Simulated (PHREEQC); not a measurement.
Part of a PHREEQC output (ion-association model, wateq4f.dat) (species under 1e-09 mol/kgw left out):

```
Initial solution 1.

-----------------------------Solution composition------------------------------

	Elements           Molality       Moles

	Ag                2.200e-04   2.200e-04
	Cu(2)             3.600e-03   3.600e-03
	N(5)              3.320e-02   3.320e-02
	Na                2.600e-02   2.600e-02
	S(6)              1.100e-04   1.100e-04

----------------------------Description of solution----------------------------

                                       pH  =   5.039      Charge balance
                                       pe  =   4.000
                        Activity of water  =   0.999
                 Ionic strength (mol/kgw)  =   3.704e-02
                       Mass of water (kg)  =   1.000e+00
                 Total alkalinity (eq/kg)  =   4.253e-12
                       Temperature (°C)  =  25.00
                  Electrical balance (eq)  =   7.284e-12
 Percent error, 100*(Cat-|An|)/(Cat+|An|)  =   0.00
                               Iterations  =   9
                                  Total H  = 1.110125e+02
                                  Total O  = 5.560627e+01

----------------------------Distribution of species----------------------------

                                               Log       Log       Log    mole V
   Species          Molality    Activity  Molality  Activity     Gamma  cm³/mol

   H+              1.057e-05   9.151e-06    -4.976    -5.039    -0.063      0.00
   OH-             1.315e-09   1.093e-09    -8.881    -8.961    -0.080     (0)
   H2O             5.551e+01   9.989e-01     1.744    -0.000     0.000     18.07
Ag            2.200e-04
   Ag+             2.173e-04   1.821e-04    -3.663    -3.740    -0.077     (0)
   AgNO3           2.542e-06   2.564e-06    -5.595    -5.591     0.004     (0)
   AgSO4-          1.860e-07   1.559e-07    -6.730    -6.807    -0.077     (0)
Cu(2)         3.600e-03
   Cu+2            3.573e-03   1.855e-03    -2.447    -2.732    -0.285     (0)
   CuSO4           1.649e-05   1.663e-05    -4.783    -4.779     0.004     (0)
   Cu2(OH)2+2      3.636e-06   1.795e-06    -5.439    -5.746    -0.307     (0)
   CuOH+           2.426e-06   2.025e-06    -5.615    -5.694    -0.078     (0)
   Cu(OH)2         4.580e-07   4.619e-07    -6.339    -6.335     0.004     (0)
N(5)          3.320e-02
   NO3-            3.320e-02   2.745e-02    -1.479    -1.561    -0.083     (0)
   AgNO3           2.542e-06   2.564e-06    -5.595    -5.591     0.004     (0)
Na            2.600e-02
   Na+             2.599e-02   2.184e-02    -1.585    -1.661    -0.076     (0)
   NaSO4-          5.690e-06   4.807e-06    -5.245    -5.318    -0.073     (0)
S(6)          1.100e-04
   SO4-2           8.758e-05   4.391e-05    -4.058    -4.357    -0.300     (0)
   CuSO4           1.649e-05   1.663e-05    -4.783    -4.779     0.004     (0)
   NaSO4-          5.690e-06   4.807e-06    -5.245    -5.318    -0.073     (0)
   AgSO4-          1.860e-07   1.559e-07    -6.730    -6.807    -0.077     (0)
   HSO4-           4.659e-08   3.907e-08    -7.332    -7.408    -0.076     (0)

------------------------------Saturation indices-------------------------------

  Phase               SI** log IAP   log K(298 K,   1 atm)

  Ag2O             -9.98      2.60   12.58  Ag2O
  AgMetal           5.77     -7.74  -13.51  Ag
  Antlerite        -0.69      7.60    8.29  Cu3(OH)4SO4
  Brochantite      -0.40     14.94   15.34  Cu4(OH)6SO4
  Chalcanthite     -4.45     -7.09   -2.64  CuSO4:5H2O
  Cu(OH)2          -1.30      7.34    8.64  Cu(OH)2
  Cu2(OH)3NO3      -1.15      8.09    9.24  Cu2(OH)3NO3
  CuOCuSO4        -11.27      0.26   11.53  CuO:CuSO4
  CuSO4           -10.10     -7.09    3.01  CuSO4
  H2(g)           -18.08    -21.23   -3.15  H2
  H2O(g)           -1.51     -0.00    1.51  H2O
  Langite          -1.85     14.94   16.79  Cu4(OH)6SO4:H2O
  Mirabilite       -6.57     -7.68   -1.11  Na2SO4:10H2O
  O2(g)           -47.03    -49.93   -2.89  O2
  Tenorite         -0.27      7.35    7.62  CuO
  Thenardite       -7.50     -7.68   -0.18  Na2SO4

**For a gas, SI = log10(fugacity). Fugacity = pressure * phi / 1 atm.
  For ideal gases, phi = 1.
```

Question: What share of the Ag does its main species hold, and what mean charge does dissolved Ag carry?

Answer: Ag+ holds 99 % of the Ag; over all its species the charge per Ag is 0.99.

No solid was allowed to form. Complexes and solids missing from the database can't appear. Rows of some solids may be left out of the saturation table. The pe isn't typed and stays at its default of 4, so the indices of metals, sulfur and redox gases mean little.
